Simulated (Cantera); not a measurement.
CH3SiCl3 + HCl + H2 (silicon carbide growth)

Feed: 1 mol CH3SiCl3, 0.045 mol HCl, 47 mol H2.

Cantera equilibrium calculation (NASA polynomials, part measured and part estimated; ideal gas, pure solids and liquids). Candidate condensed phases: C, C6H6, C7H8, C8H18, Si, SiC; 109 gas species. The feed counts by its element totals alone. The tables' values for SiCl3 are old estimates. Kinetics and transport are ignored.

Stable condensed phases:

```
T in °C \ P in Pa
            100    220    460   1000   2200   4600  10000  22000  46000 100000
   1727       A      A      B      B      B      B      B      B      B      B
   1627       A      B      B      B      B      B      B      B      B      B
   1527       A      B      B      B      B      B      B      B      B      B
   1427       A      A      A      A      A      A      B      B      B      B
   1327       A      A      A      A      A      A      B      B      B      B
   1227       A      A      A      A      A      B      B      B      B      B
   1127       A      A      A      A      B      B      B      B      B      B
   1027       A      A      B      B      B      B      B      B      B      B
    927       A      B      B      B      B      B      B      B      B      B
    827       B      B      B      B      B      B      B      B      B      B
    727       B      B      B      B      B      B      B      B      B      B
    627       A      A      A      B      B      B      B      B      B      B
```

A: C + SiC; B: SiC.
